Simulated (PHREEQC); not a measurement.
PHREEQC input (ion-association model, wateq4f.dat):

```
SOLUTION 1
  temp 5
  units mol/kgw
  pH 7 charge
  Cl 0.15183
  Na 0.15
  K 0.00061
  Mg 0.00061
END
```

Output (species under 1e-10 mol/kgw left out):

```
Initial solution 1.

-----------------------------Solution composition------------------------------

	Elements           Molality       Moles

	Cl                1.518e-01   1.518e-01
	K                 6.100e-04   6.100e-04
	Mg                6.100e-04   6.100e-04
	Na                1.500e-01   1.500e-01

----------------------------Description of solution----------------------------

                                       pH  =   7.333      Charge balance
                                       pe  =   4.000
                        Activity of water  =   0.995
                 Ionic strength (mol/kgw)  =   1.524e-01
                       Mass of water (kg)  =   1.000e+00
                 Total alkalinity (eq/kg)  =   9.251e-18
                       Temperature (°C)  =   5.00
                  Electrical balance (eq)  =  -4.155e-13
 Percent error, 100*(Cat-|An|)/(Cat+|An|)  =  -0.00
                               Iterations  =   4
                                  Total H  = 1.110124e+02
                                  Total O  = 5.550622e+01

----------------------------Distribution of species----------------------------

                                               Log       Log       Log    mole V
   Species          Molality    Activity  Molality  Activity     Gamma  cm³/mol

   H+              5.720e-08   4.649e-08    -7.243    -7.333    -0.090      0.00
   OH-             5.392e-08   3.964e-08    -7.268    -7.402    -0.134     (0)
   H2O             5.551e+01   9.948e-01     1.744    -0.002     0.000     18.02
Cl            1.518e-01
   Cl-             1.518e-01   1.122e-01    -0.819    -0.950    -0.131     (0)
K             6.100e-04
   K+              6.100e-04   4.509e-04    -3.215    -3.346    -0.131     (0)
Mg            6.100e-04
   Mg+2            6.100e-04   2.298e-04    -3.215    -3.639    -0.424     (0)
   MgOH+           3.287e-09   2.577e-09    -8.483    -8.589    -0.106     (0)
Na            1.500e-01
   Na+             1.500e-01   1.147e-01    -0.824    -0.940    -0.117     (0)

------------------------------Saturation indices-------------------------------

  Phase               SI** log IAP   log K(278 K,   1 atm)

  Brucite          -7.25     11.02   18.27  Mg(OH)2
  H2(g)           -22.67    -25.72   -3.06  H2
  H2O(g)           -2.07     -0.00    2.06  H2O
  Halite           -3.42     -1.89    1.53  NaCl
  O2(g)           -45.14    -47.86   -2.71  O2

**For a gas, SI = log10(fugacity). Fugacity = pressure * phi / 1 atm.
  For ideal gases, phi = 1.
```

No solid was allowed to form. Constants without temperature data keep their 25 °C values here. Rows of some solids may be left out of the saturation table. The pe isn't typed and stays at its default of 4, so the indices of metals, sulfur and redox gases mean little. Solids whose constants lack an enthalpy keep their 25 °C log K in the table.
